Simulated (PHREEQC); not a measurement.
Part of a PHREEQC output (ion-association model, phreeqc.dat) (species under 1e-09 mol/kgw left out):

```
Initial solution 1.

-----------------------------Solution composition------------------------------

	Elements           Molality       Moles

	F                 1.200e-01   1.200e-01
	N(-3)             9.000e-03   9.000e-03
	P                 4.050e-04   4.050e-04
	Si                1.700e-02   1.700e-02

----------------------------Description of solution----------------------------

                                       pH  =   1.681      Charge balance
                                       pe  =   4.000
    Specific Conductance (µS/cm,  65°C)  = 16046
                        Density (g/cm³)  =   1.00328
                               Volume (L)  =   0.99977
                        Activity of water  =   0.999
                 Ionic strength (mol/kgw)  =   5.006e-02
                       Mass of water (kg)  =   1.000e+00
                 Total alkalinity (eq/kg)  =  -1.114e-01
                       Temperature (°C)  =  65.00
                           Pressure (atm)  = 500.00
                  Electrical balance (eq)  =   3.696e-11
 Percent error, 100*(Cat-|An|)/(Cat+|An|)  =   0.00
                               Iterations  =  12
                                  Total H  = 1.110969e+02
                                  Total O  = 5.550995e+01

----------------------------Distribution of species----------------------------

                                               Log       Log       Log    mole V
   Species          Molality    Activity  Molality  Activity     Gamma  cm³/mol

   H+              2.458e-02   2.084e-02    -1.609    -1.681    -0.072      0.00
   H2O             5.551e+01   9.988e-01     1.744    -0.001     0.000     17.99
F             1.200e-01
   HF              2.059e-02   2.083e-02    -1.686    -1.681     0.005     14.14
   SiF6-2          1.647e-02   7.365e-03    -1.783    -2.133    -0.350     42.27
   F-              4.993e-04   4.011e-04    -3.302    -3.397    -0.095     -0.58
   HF2-            3.827e-05   3.110e-05    -4.417    -4.507    -0.090     22.78
N(-3)         9.000e-03
   NH4+            9.000e-03   7.130e-03    -2.046    -2.147    -0.101     18.93
   NH3             2.046e-09   2.070e-09    -8.689    -8.684     0.005     25.35
P             4.050e-04
   H3PO4           3.013e-04   3.048e-04    -3.521    -3.516     0.005     46.32
   H2PO4-          1.037e-04   8.514e-05    -3.984    -4.070    -0.086     31.52
   HPO4-2          1.073e-09   4.798e-10    -8.969    -9.319    -0.350      7.07
Si            1.700e-02
   SiF6-2          1.647e-02   7.365e-03    -1.783    -2.133    -0.350     42.27
   H4SiO4          5.284e-04   5.345e-04    -3.277    -3.272     0.005     50.13

------------------------------Saturation indices-------------------------------

  Phase               SI** log IAP   log K(338 K, 500 atm)

  Chalcedony       -0.20     -3.27   -3.07  SiO2
  H2(g)           -11.53    -14.89   -3.36  H2
  H2O(g)           -0.47     -0.00    0.47  H2O
  NH3(g)           -9.57     -8.68    0.88  NH3
  O2(g)           -48.31    -51.63   -3.32  O2
  Quartz            0.12     -3.27   -3.39  SiO2
  SiO2(a)          -0.74     -3.27   -2.53  SiO2

**For a gas, SI = log10(fugacity). Fugacity = pressure * phi / 1 atm.
  For ideal gases, phi = 1.
```

Task: What share of the Si does its main species hold, and what mean charge does dissolved Si carry?

Result: SiF6-2 holds 97 % of the Si; over all its species the charge per Si is -1.94.

This is a speciation only: nothing precipitates in the calculation. Examples of supersaturated solids here: Quartz (slow to form). Others may be too. Under pressure, the constants of complexes without a molar volume in the database are unreliable. At this temperature some constants are extrapolated from 25 °C, and those without enthalpy data are left unchanged. SiF6-2 is the database's only silicon fluoride. Rows of some solids may be left out of the saturation table. The pe isn't typed and stays at its default of 4, so the indices of metals, sulfur and redox gases mean little. The printed conductance leaves out ions that have no diffusion coefficient in the database. Solids whose constants lack an enthalpy keep their 25 °C log K in the table. Solids without a molar volume get a wrong pressure term in the table.
